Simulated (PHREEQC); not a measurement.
Part of a PHREEQC output (ion-association model, phreeqc.dat) (species under 1e-09 mol/kgw left out):

```
Initial solution 1.

-----------------------------Solution composition------------------------------

	Elements           Molality       Moles

	Ca                5.490e-03   5.490e-03

----------------------------Description of solution----------------------------

                                       pH  =  11.959      Charge balance
                                       pe  =   4.000
    Specific Conductance (µS/cm,  25°C)  = 2398
                        Density (g/cm³)  =   0.99758
                               Volume (L)  =   1.00284
                        Activity of water  =   1.000
                 Ionic strength (mol/kgw)  =   1.542e-02
                       Mass of water (kg)  =   1.000e+00
                 Total alkalinity (eq/kg)  =   1.098e-02
                       Temperature (°C)  =  25.00
                  Electrical balance (eq)  =  -1.381e-11
 Percent error, 100*(Cat-|An|)/(Cat+|An|)  =  -0.00
                               Iterations  =   6
                                  Total H  = 1.110234e+02
                                  Total O  = 5.551720e+01

----------------------------Distribution of species----------------------------

                                               Log       Log       Log    mole V
   Species          Molality    Activity  Molality  Activity     Gamma  cm³/mol

   OH-             1.045e-02   9.202e-03    -1.981    -2.036    -0.055     -4.00
   H2O             5.551e+01   9.997e-01     1.744    -0.000     0.000     18.07
Ca            5.490e-03
   Ca+2            4.964e-03   3.076e-03    -2.304    -2.512    -0.208    -17.86
   CaOH+           5.255e-04   4.641e-04    -3.279    -3.333    -0.054     (0)

------------------------------Saturation indices-------------------------------

  Phase               SI** log IAP   log K(298 K,   1 atm)

  H2(g)           -31.97    -35.07   -3.10  H2
  H2O(g)           -1.50     -0.00    1.50  H2O
  O2(g)           -19.35    -22.25   -2.89  O2

**For a gas, SI = log10(fugacity). Fugacity = pressure * phi / 1 atm.
  For ideal gases, phi = 1.
```

Problem. What share of the Ca does its main species hold, and what mean charge does dissolved Ca carry?

Solution. Ca+2 holds 90 % of the Ca; over all its species the charge per Ca is 1.90.

This is a speciation only: nothing precipitates in the calculation. Complexes and solids missing from the database can't appear. Rows of some solids may be left out of the saturation table. The pe isn't typed and stays at its default of 4, so the indices of metals, sulfur and redox gases mean little. The printed conductance leaves out ions that have no diffusion coefficient in the database.
